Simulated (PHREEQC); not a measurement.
Consider water at 20 °C with 0.016 mol/kgw LiBr, 0.00084 mol/kgw Cd(NO3)2 and 3.6e-05 mol/kgw NaAlO2. It is in equilibrium with CO2 at log p = 0 (atm). Otherwise closed; pH follows from the charge balance.

The numbers come from PHREEQC with the ion-association model, phreeqc.dat.

Problem. Give the saturation index SI = log(IAP/K) of Al(OH)3(a) (Al(OH)3), Gibbsite (Al(OH)3), Otavite (CdCO3), before anything precipitates. Which could form?

Solution. Al(OH)3(a) -3.74; Gibbsite -1.00; Otavite -1.57. All of them are undersaturated. (pH 4.10.)
